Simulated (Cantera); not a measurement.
Input: 1 mol Ti(OiPr)4, 4.2 mol NH3, 67 mol N2, held at 1675 K and 2.18 Torr.

Cantera equilibrium calculation (NASA polynomials, part measured and part estimated; ideal gas, pure solids and liquids). Candidate condensed phases: C, C6H6, C7H8, C8H18, H2O, Ti, TiC, TiN, TiO, TiO2, Ti2O3, Ti3O5, Ti4O7; 139 gas species. The feed counts by its element totals alone. TiC: taken at fixed stoichiometry. Rates play no part.

Base state: N2 0.739, H2 0.216, CO 0.0428, HCN 0.00127, H 0.00100, HNC 3.57e-5, C2H2 (acetylene) 1.25e-5 (mole fractions); condensed: C(graphite) + TiC(s).

Question: What changes in the equilibrium state with this change: temperature from 1675 K to 2223.15 K?

Answer: 
| species | before | after |
|---|---|---|
| N2 | 0.739 | 0.715 |
| H2 | 0.216 | 0.180 |
| H | 0.00100 | 0.0505 |
| HCN | 0.00127 | 0.0116 |
| CO | 0.0428 | 0.0417 |
| Ti | <1e-9 | 1.27e-5 |
| CN | 5.63e-8 | 0.000121 |
| C2H2 (acetylene) | 1.25e-5 | 0.000522 |
| HNC | 3.57e-5 | 0.000951 |
| C(graphite), mol | 6.88 | 5.68 |
| TiC(s), mol | 1.00 | 0.999 |

Question: What changes in the equilibrium state with this change: temperature from 1675 K to 2000 K?

Answer: 
| species | before | after |
|---|---|---|
| N2 | 0.739 | 0.732 |
| H2 | 0.216 | 0.206 |
| CO | 0.0428 | 0.0425 |
| H | 0.00100 | 0.0137 |
| C2H2 (acetylene) | 1.25e-5 | 0.000158 |
| HNC | 3.57e-5 | 0.000325 |
| HCN | 0.00127 | 0.00572 |
| C(graphite), mol | 6.88 | 6.40 |
| TiC(s), mol | 1.00 | 1.000 |
